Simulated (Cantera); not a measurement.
Feed: 1 mol CHF3, 0.017 mol Si, 0.68 mol H2, 0.024 mol CH4, held at 1877 °C and 61.0 mbar.

Cantera equilibrium calculation (NASA polynomials, part measured and part estimated; ideal gas, pure solids and liquids). Candidate condensed phases: C, C6H6, C7H8, C8H18, Si, SiC; 113 gas species. Gases not in the tables: C2F6 and larger saturated fluorocarbons. Kinetics and transport are ignored.

Base state: HF 0.926, CF4 0.0284, CF2 0.0241, F 0.0143, SiF4 0.00640, CF3 0.00104, CF 0.000132, H 1.37e-5 (mole fractions); condensed: C(graphite).

Task: What changes in the equilibrium state with this change: pressure from 61.0 mbar to 13.3 mbar?

Result: 
```tsv
species	before	after
HF	0.926	0.902
F	0.0143	0.0380
CF2	0.0241	0.0372
CF4	0.0284	0.0148
SiF4	0.00640	0.00624
CF	0.000132	0.000350
H	1.37e-5	2.30e-5
C(graphite), mol	0.882	0.879
```
